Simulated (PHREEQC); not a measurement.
Make-up at 90 °C: 0.28 mol CuSO4, 0.0072 mol H3AsO4, 0.0003 mol NaHCO3 and 0.00034 mol NaCl per kg of water. Closed to the air; pH follows from the charge balance.

All values are PHREEQC results (ion-association model, wateq4f.dat), not measurements.

Question: The ionic strength comes out as 0.520 mol/kgw. What activity coefficients do SO4-2, CuCl+, HAsO4-2, H2AsO4-, Na+ get?

Answer: SO4-2 0.17, CuCl+ 0.61, HAsO4-2 0.24, H2AsO4- 0.70, Na+ 0.67.

This is a speciation only: nothing precipitates in the calculation. Species that the database lacks are ignored. Constants without temperature data keep their 25 °C values here. The database has no arsenate complexes of Cu.
